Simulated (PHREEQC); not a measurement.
Make-up at 25 °C: 18 mmol/kgw HCl, 84 mmol/kgw ZnSO4 and 5.6 mmol/kgw MgCl2. Closed to the air; pH follows from the charge balance.

Computed with PHREEQC (ion-association model, wateq4f.dat).

```csv
quantity,before,after
pH,2.13,2.67
ionic strength (mol/kgw),0.196,0.0473
Mg+2 (mol/kgw),0.00335,0.000752
SI of Brucite (Mg(OH)2),-15.53,-14.94
```

What was changed between the two runs?
A. HCl left out
B. ZnSO4 left out
C. diluted 5-fold with water
D. diluted 10-fold with water

C, diluted 5-fold with water

This is a speciation only: nothing precipitates in the calculation.
